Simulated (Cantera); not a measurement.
Dilute partial oxidation

An isothermal, constant-pressure homogeneous reactor starts with C2H6 : O2 : N2 = 0.0056 : 0.003 : 1 (molar parts), equivalence ratio 6.5, at 1000 K and 750 Torr.

Model: GRI-Mech 3.0 (53 species, 325 reactions), integrated in Cantera. GRI-Mech 3.0 stops at C3 and has no aromatics, soot or wall deposition, so with more carbon than oxygen in the feed, carbon stays in small species such as C2H2 where larger ones or solid carbon would form.

```csv
t (s),x C2H6,x O2,x CH2O,x N2O,x H2O2,x O
0.000900,0.00555,0.00297,1.32e-11,<1e-12,<1e-12,<1e-12
0.00419,0.00555,0.00297,4.56e-10,<1e-12,5.53e-12,1.46e-12
0.0195,0.00555,0.00297,1.95e-8,<1e-12,1.98e-9,2.55e-12
0.0911,0.00555,0.00297,3.15e-7,9.72e-12,8.69e-8,7.06e-12
0.424,0.00537,0.00293,2.83e-6,1.89e-10,1.69e-6,8.77e-11
1.98,0.000205,3.82e-5,1.01e-5,1.41e-9,3.81e-9,1.19e-10
9.21,7.60e-5,9.26e-7,2.74e-7,1.35e-9,2.24e-11,<1e-12
42.9,4.57e-5,7.42e-9,2.45e-9,1.16e-9,<1e-12,<1e-12
200,3.88e-5,<1e-12,2.71e-11,6.09e-10,<1e-12,<1e-12
```
x: mole fraction; the columns are a selection and need not sum to one.

Equilibrium at this temperature and pressure: C2H6 4.68e-7, O2 <1e-12, CH2O 2.36e-11, N2O <1e-12, H2O2 <1e-12, O <1e-12 (gas phase only).
